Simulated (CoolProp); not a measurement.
A single-stage vapour-compression cycle with R1234ze(Z): evaporating at 323.15 K (dew point), condensing at 388.15 K (bubble point), superheat 8 K, subcooling 2 K, compressor efficiency 0.75, no pressure losses. Each further row changes one setting.

Model: reference Helmholtz-energy equation of state, Akasaka 2019, in CoolProp.

| case | cooling COP | pressure ratio | discharge temperature (K) | refrigerating effect (kJ/kg) | volumetric capacity (kJ/m³) |
|---|---|---|---|---|---|
| as stated | 2.40 | 4.70 | 400.3 | 103 | 1880 |
| evaporating temperature 328.15 K | 2.73 | 4.08 | 399.8 | 107 | 2230 |
| condensing temperature 383.15 K | 2.76 | 4.25 | 395.2 | 112 | 2040 |
| subcooling 7 K | 2.60 | 4.70 | 400.3 | 112 | 2040 |
| superheat 18 K | 2.49 | 4.70 | 409.5 | 113 | 1980 |
| compressor efficiency 0.65 | 2.08 | 4.70 | 405.2 | 103 | 1880 |
